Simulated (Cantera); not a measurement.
A perfectly stirred reactor is fed with C2H4 : O2 : N2 = 0.018 : 0.0074 : 1 (molar parts), at 7.20 atm; it is held at 1600 K, and followed from long to short residence time.

Cantera simulation using GRI-Mech 3.0 (53 species, 325 reactions); the numbers are that mechanism's predictions, not measurements. GRI-Mech 3.0 was tuned for natural gas; its chemistry of ethylene as a main component is partial and can be far from experiment. GRI-Mech 3.0 stops at C3 and has no aromatics, soot or wall deposition, so with more carbon than oxygen in the feed, carbon stays in small species such as C2H2 where larger ones or solid carbon would form.

Problem. Predict: x(C2H4) at τ = 0.520 s; x(O2) at τ = 0.520 s; x(H2O) at τ = 0.520 s; x(CO) at τ = 0.520 s; x(H2) at τ = 0.520 s; x(C2H4) at τ = 30.0 ms; x(O2) at τ = 30.0 ms; x(H2O) at τ = 30.0 ms; x(CO) at τ = 30.0 ms; x(H2) at τ = 30.0 ms.

Solution. 
```json
{
 "x(C2H4) at τ = 0.520 s": "0.000191",
 "x(O2) at τ = 0.520 s": "5.64e-5",
 "x(H2O) at τ = 0.520 s": "0.00430",
 "x(CO) at τ = 0.520 s": "0.00828",
 "x(H2) at τ = 0.520 s": "0.0147",
 "x(C2H4) at τ = 30.0 ms": "0.000502",
 "x(O2) at τ = 30.0 ms": "0.000334",
 "x(H2O) at τ = 30.0 ms": "0.00504",
 "x(CO) at τ = 30.0 ms": "0.00720",
 "x(H2) at τ = 30.0 ms": "0.0132"
}
```
